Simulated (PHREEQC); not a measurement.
Synthetic water in mg/kgw, 40 °C, pH 6.34, pe 0.4: Na 0.00518; K 0.00574; Ca 0.0166; Mg 0.000959; Cl 0.0207; S(6) as SO4 0.0219; Alkalinity as HCO3 0.0145; Ba 0.00407; F 2.84e-05; Zn 0.000395; Br 0.000366; Mn(2) 3.02e-05.

Valence states are taken as typed.

The numbers come from PHREEQC with the ion-association model, wateq4f.dat.

Q: Give the saturation index SI = log(IAP/K) of Zincite(c) (ZnO), Barite (BaSO4), before anything precipitates. Which could form?

A: Zincite(c) -5.92; Barite -4.40. All of them are undersaturated.

Constants without temperature data keep their 25 °C values here.
